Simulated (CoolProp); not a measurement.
The fluid at 369.4 K and 6.51 MPa is throttled through a valve to 4.12 MPa with no heat exchange. The same conditions are run with several fluids, on thermodynamics alone (safety and materials aside).

The numbers come from the reference Helmholtz-energy equation of state of each fluid (propane: Lemmon 2009; acetone: Lemmon 2006; 1-butene: Lemmon 2005; octamethyltrisiloxane (MDM): Thol 2017; R245ca: Zhou 2016) in CoolProp.

Rank propane, acetone, 1-butene, octamethyltrisiloxane (MDM), R245ca by temperature change (K), highest first.

octamethyltrisiloxane (MDM) (+0.8), acetone (+0.5), R245ca (+0.1), 1-butene (-0.4), propane (-5.3)

| fluid | final density (kg/m³) |
|---|---|
| propane | 340 |
| acetone | 705 |
| 1-butene | 495 |
| octamethyltrisiloxane (MDM) | 750 |
| R245ca | 1200 |
